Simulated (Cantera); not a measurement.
A freely propagating, adiabatic, planar premixed flame of CH4 : O2 : N2 = 1 : 1.54 : 7.08 (molar parts), unburnt at 600 K and 0.987 atm; mixture-averaged transport, grid criteria slope 0.08 and curve 0.16, no radiation.

Cantera simulation using GRI-Mech 3.0 (53 species, 325 reactions); the numbers are that mechanism's predictions, not measurements. Burning velocities carry a grid error of a few per cent, more on coarse grids.

### Question
How do the results move with these cheaper or finer settings: unity-Lewis-number transport; multicomponent transport; multicomponent+Soret transport; grid criteria slope 0.5, curve 1; grid criteria slope 0.25, curve 0.5; grid criteria slope 0.03, curve 0.06?

### Answer
```csv
setting,laminar burning velocity,thermal thickness,peak x(CH2O),peak x(H2O2),grid points
as above,65.1 cm/s,0.515 mm,0.000935,9.29e-6,144
unity-Lewis-number transport,40.3 cm/s,0.709 mm,0.000563,1.85e-6,144
multicomponent transport,65.1 cm/s,0.523 mm,0.000934,8.99e-6,144
multicomponent+Soret transport,65.4 cm/s,0.514 mm,0.000944,8.90e-6,144
"grid criteria slope 0.5, curve 1",70.6 cm/s,0.561 mm,0.000924,9.81e-6,38
"grid criteria slope 0.25, curve 0.5",68.6 cm/s,0.525 mm,0.000933,9.42e-6,61
"grid criteria slope 0.03, curve 0.06",64.5 cm/s,0.512 mm,0.000936,9.29e-6,343
```
The base run took roughly 13 core-seconds.
Unity Lewis numbers drop preferential diffusion, which matters most where H2 and H carry the flame; Soret adds thermal diffusion.
